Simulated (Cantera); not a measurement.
Dilute partial oxidation

An isothermal, constant-pressure homogeneous reactor starts with 0.615 % C₂H₄, 0.198 % O₂, 99.2 % N₂, at 1150 K and 1.78 atm.

Model: GRI-Mech 3.0 (53 species, 325 reactions), integrated in Cantera. GRI-Mech 3.0 was tuned for natural gas; its chemistry of ethylene as a main component is partial and can be far from experiment. GRI-Mech 3.0 stops at C3 and has no aromatics, soot or wall deposition, so with more carbon than oxygen in the feed, carbon stays in small species such as C2H2 where larger ones or solid carbon would form.

| t (s) | x C₂H₄ | x O₂ | x NO | x C₂H₂ | x CO | x CH₂ |
|---|---|---|---|---|---|---|
| 0.000100 | 0.00615 | 0.00198 | <1e-12 | 2.08e-9 | 1.01e-12 | <1e-12 |
| 0.000230 | 0.00615 | 0.00198 | <1e-12 | 4.77e-9 | 7.33e-12 | <1e-12 |
| 0.000528 | 0.00615 | 0.00198 | <1e-12 | 1.10e-8 | 1.42e-10 | <1e-12 |
| 0.00121 | 0.00615 | 0.00198 | <1e-12 | 4.76e-8 | 5.35e-8 | <1e-12 |
| 0.00279 | 0.00569 | 0.00169 | 2.59e-10 | 7.68e-5 | 0.000250 | 3.22e-8 |
| 0.00642 | 0.00485 | 0.00108 | 8.41e-10 | 0.000252 | 0.00105 | 2.28e-8 |
| 0.0147 | 0.00422 | 0.000598 | 9.61e-10 | 0.000449 | 0.00181 | 1.26e-8 |
| 0.0339 | 0.00373 | 0.000280 | 7.22e-10 | 0.000689 | 0.00237 | 6.00e-9 |
| 0.0779 | 0.00332 | 0.000112 | 4.31e-10 | 0.000982 | 0.00271 | 2.11e-9 |
| 0.179 | 0.00294 | 4.03e-5 | 2.59e-10 | 0.00132 | 0.00288 | 5.78e-10 |
| 0.412 | 0.00257 | 1.35e-5 | 1.83e-10 | 0.00167 | 0.00296 | 1.44e-10 |
| 0.946 | 0.00222 | 4.10e-6 | 1.53e-10 | 0.00202 | 0.00299 | 3.46e-11 |
| 2.18 | 0.00187 | 1.01e-6 | 1.39e-10 | 0.00236 | 0.00300 | 7.02e-12 |
| 5.00 | 0.00151 | 1.38e-7 | 1.30e-10 | 0.00272 | 0.00301 | <1e-12 |
x: mole fraction; the columns are a selection and need not sum to one.

Equilibrium at this temperature and pressure: C₂H₄ 8.80e-5, O₂ <1e-12, NO <1e-12, C₂H₂ 0.000320, CO 0.00394, CH₂ <1e-12 (gas phase only).
